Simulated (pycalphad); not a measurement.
CALPHAD calculation (pycalphad, COST 507 light-alloy database (1999)), 1 atm. The data set is of 1999 and partly superseded.

**Al-7.5Si-3.1C (at.%): equilibrium cooling sequence**

```json
[
 {"T (°C)": "1190.1", "phases above": "AL4C3 + LIQUID", "phases below": "AL4C3 + AL8SIC7 + LIQUID"},
 {"T (°C)": "1164.2", "phases above": "AL4C3 + AL8SIC7 + LIQUID", "phases below": "AL8SIC7 + LIQUID"},
 {"T (°C)": "610.5", "phases above": "AL8SIC7 + LIQUID", "phases below": "AL8SIC7 + FCC_A1 + LIQUID"},
 {"T (°C)": "604.5", "phases above": "AL8SIC7 + FCC_A1 + LIQUID", "phases below": "AL4SIC4 + FCC_A1 + LIQUID"},
 {"T (°C)": "577.0", "phases above": "AL4SIC4 + FCC_A1 + LIQUID", "phases below": "AL4SIC4 + DIAMOND_A4 + FCC_A1"},
 {"T (°C)": "424 ± 1", "phases above": "AL4SIC4 + DIAMOND_A4 + FCC_A1", "phases below": "AL8SIC7 + DIAMOND_A4 + FCC_A1"}
]
```

Changes were sought between steps of 75 K, so a narrower field can be missed. At the top of the range, 1577 °C, the alloy is not yet fully liquid: it holds LIQUID + AL4C3.

Database names, with the compositions (at.%) that they take in these runs: AL4C3: Al 57 C 43; AL8SIC7: Al 50 C 44 Si 6; AL4SIC4: Al 44 C 44 Si 11. FCC_A1 is fcc; DIAMOND_A4 is diamond (Si).
